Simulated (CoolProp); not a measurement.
The fluid at 300.5 K and 0.00527 MPa expands adiabatically to 0.000615 MPa with isentropic efficiency 1. The same conditions are run with several fluids, on thermodynamics alone (safety and materials aside).

Values from CoolProp's reference Helmholtz-energy equation of state of each fluid (ethanol: Schroeder 2014; n-perfluorobutane: Gao 2022; CHF3 (R23): Penoncello 2003).

Rank ethanol, n-perfluorobutane, CHF3 (R23) by work (kJ/kg), highest first.

ethanol (105), CHF3 (R23) (64.0), n-perfluorobutane (21.6)

| fluid | final temperature (K) | final phase | final density (kg/m³) |
|---|---|---|---|
| ethanol | 260.3 | two-phase, vapour fraction 0.947 | 0.0138 |
| n-perfluorobutane | 275.0 | gas | 0.0640 |
| CHF3 (R23) | 203.9 | gas | 0.0254 |
